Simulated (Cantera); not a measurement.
A Cantera script and what it prints.

```python
import numpy as np
import cantera as ct

gas_names = [...]  # 95 gases of nasa_gas.yaml made of C, F, H
cond_names = """
    C(gr) C6H6(L) C7H8(L) C8H18(L),n-octa
""".split()


# ... load() reads the species with a 1 bar reference pressure and builds the phases ...
atoms = {
    'c-C4F8': {'C': 4, 'F': 8},
    'H2': {'H': 2},
    'CH4': {'C': 1, 'H': 4},
}
top_T = {'C(gr)': 4500}  # K; cautious upper limits of use, not melting points


# ... equilibrate(T, P, feed) seeds the gas with the atoms and calls Mixture.equilibrate('TP', solver="vcs", rtol=1e-11, max_steps=5000) ...
results = []
feed = {'c-C4F8': 1, 'H2': 1, 'CH4': 0.12}  # mol
T = 3100  # K
P = 1333.22  # Pa
mix = equilibrate(T, P, feed)
results.append((T, P, feed, dict(zip(mix.species_names, mix.species_moles))))
x = sorted(zip(gas.X, gas.species_names), reverse=True)
print(f"T = {T:g} K  P = {P:g} Pa  gas = {mix.phase_moles(0):.4g} mol")
print("   x: " + "  ".join(f"{s} {v:.3e}" for v, s in x if v > 1e-06))
print("   condensed (mol): " + ("  ".join(f"{mix.phase(i).name} {mix.phase_moles(i):.4g}"
      for i in range(1, mix.n_phases) if mix.phase_moles(i) > 1e-12) or "none"))
```

Output:

```
T = 3100 K  P = 1333.22 Pa  gas = 8.714 mol
   x: F 5.406e-01  HF 2.717e-01  CF 7.641e-02  C3 6.556e-02  CF2 1.462e-02  H 1.257e-02  C 9.543e-03  C2 6.793e-03  C5 1.609e-03  C4 2.923e-04  C2H 2.043e-04  H2 4.659e-05  C2HF 1.912e-05  C2F2 1.080e-05  CF3 9.844e-06  C2H2,acetylene 3.837e-06  CH 2.880e-06
   condensed (mol): C(gr) 1.327
```

These are equilibrium values from Cantera (NASA tables, ideal gas, pure condensed phases), not measurements of a reactor. The feed counts by its element totals alone.
